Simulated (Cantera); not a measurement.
Input (Python, Cantera):

```python
import numpy as np
import cantera as ct

gas = ct.Solution("gri30.yaml")
gas.TPX = 3023, 17000, {'CH4': 0.0042, 'H2': 1, 'O2': 0.013, 'H2O': 0.008}
reactor = ct.IdealGasConstPressureReactor(gas, energy="off", clone=False)
net = ct.ReactorNet([reactor])
net.rtol, net.atol = 1e-08, 1e-18
show = ['CH4', 'H2', 'O2', 'CH2CO', 'O', 'H2O2', 'CO2']
times = np.geomspace(0.0002, 4, 12)

steps = ct.SolutionArray(gas, extra=["t"])
rows = []
print(f"{'t/s':>10s}{'T/K':>9s}{'P/Pa':>11s}" + "".join(f"{s:>11s}" for s in show))
for t in times:
    while net.time < t:
        t_next = net.step()
        steps.append(gas.state, t=t_next)
    rows.append([np.interp(t, steps.t, y) for y in (steps.T, steps.P, *steps(*show).X.T)])
    print(f"{t:10.3e}{rows[-1][0]:9.1f}{rows[-1][1]:11.4g}" + "".join(f"{x:11.3e}" for x in rows[-1][2:]))
rate = np.gradient(steps.T, steps.t)
print("integrator steps:", len(steps.t))
if steps.T.max() > steps.T[0] + 200:
    print(f"time of steepest temperature rise: {steps.t[rate.argmax()]:.4e} s")
gas.TPX = 3023, 17000, {'CH4': 0.0042, 'H2': 1, 'O2': 0.013, 'H2O': 0.008}
gas.equilibrate("TP")
print(f"equilibrium (TP): T = {gas.T:.1f} K  " + "  ".join(f"{s} {gas[s].X[0]:.3e}" for s in show))
```

It prints:

```
       t/s      T/K       P/Pa        CH4         H2         O2      CH2CO          O       H2O2        CO2
 2.000e-04   3023.0    1.7e+04  2.266e-04  8.848e-01  6.543e-07  5.793e-07  5.110e-05  1.616e-10  8.335e-06
 4.921e-04   3023.0    1.7e+04  2.477e-05  8.567e-01  1.136e-06  9.263e-08  9.301e-05  2.058e-10  1.480e-05
 1.211e-03   3023.0    1.7e+04  2.852e-10  8.028e-01  2.678e-06  1.530e-12  2.199e-04  3.079e-10  1.554e-05
 2.979e-03   3023.0    1.7e+04  3.723e-12  7.197e-01  6.841e-06  1.314e-16  5.593e-04  4.413e-10  1.486e-05
 7.329e-03   3023.0    1.7e+04  1.027e-12  6.543e-01  1.194e-05  4.070e-17  9.799e-04  5.173e-10  1.422e-05
 1.803e-02   3023.0    1.7e+04  8.053e-13  6.412e-01  1.318e-05  3.266e-17  1.084e-03  5.293e-10  1.408e-05
 4.437e-02   3023.0    1.7e+04  8.028e-13  6.410e-01  1.320e-05  3.257e-17  1.085e-03  5.295e-10  1.408e-05
 1.092e-01   3023.0    1.7e+04  8.028e-13  6.410e-01  1.320e-05  3.257e-17  1.085e-03  5.295e-10  1.408e-05
 2.686e-01   3023.0    1.7e+04  8.028e-13  6.410e-01  1.320e-05  3.257e-17  1.085e-03  5.295e-10  1.408e-05
 6.608e-01   3023.0    1.7e+04  8.028e-13  6.410e-01  1.320e-05  3.257e-17  1.085e-03  5.295e-10  1.408e-05
 1.626e+00   3023.0    1.7e+04  8.028e-13  6.410e-01  1.320e-05  3.257e-17  1.085e-03  5.295e-10  1.408e-05
 4.000e+00   3023.0    1.7e+04  8.028e-13  6.410e-01  1.320e-05  3.257e-17  1.085e-03  5.295e-10  1.408e-05
integrator steps: 1725
equilibrium (TP): T = 3023.0 K  CH4 8.350e-13  H2 6.410e-01  O2 1.320e-05  CH2CO 3.370e-17  O 1.085e-03  H2O2 5.295e-10  CO2 1.408e-05
```

Model: GRI-Mech 3.0 (53 species, 325 reactions), integrated in Cantera. Above 3000 K some thermodynamic fits are extrapolated.
